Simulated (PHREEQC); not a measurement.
Consider water at 25 °C with 0.0015 mol/kgw NiSO4 and 0.0005 mol/kgw NaH2PO4. Closed to the air; pH follows from the charge balance.

The numbers come from PHREEQC with the ion-association model, wateq4f.dat.

Task: Give the saturation index SI = log(IAP/K) of Ni3(PO4)2 (Ni3(PO4)2), Ni(OH)2 (Ni(OH)2), Morenosite (NiSO4:7H2O), before anything precipitates. Which could form?

Result: Ni3(PO4)2 -2.54; Ni(OH)2 -3.32; Morenosite -3.68. All of them are undersaturated. (pH 5.25.)

H3PO4, which wateq4f.dat lacks, is added to it with the constant of phreeqc.dat. The database has no phosphate complexes of Ni.
